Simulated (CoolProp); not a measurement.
The fluid at 293.15 K and 2.36 MPa is throttled through a valve to 1.47 MPa with no heat exchange. The same conditions are run with several fluids, on thermodynamics alone (safety and materials aside).

The numbers come from the reference Helmholtz-energy equation of state of each fluid (R11: Jacobsen 1992; R113: Marx 1992; n-pentane: Thol 2019; R1234yf: Lemmon 2022; isopentane: Lemmon 2006) in CoolProp.

```tsv
fluid	temperature change (K)	final density (kg/m³)
R11	+0.4	(withheld)
R113	+0.4	(withheld)
n-pentane	+0.3	628
R1234yf	(withheld)	1120
isopentane	+0.3	(withheld)
```

Complete the blanks.


- R11, final density (kg/m³): 1490
- R113, final density (kg/m³): 1580
- R1234yf, temperature change (K): +0.1
- isopentane, final density (kg/m³): 622
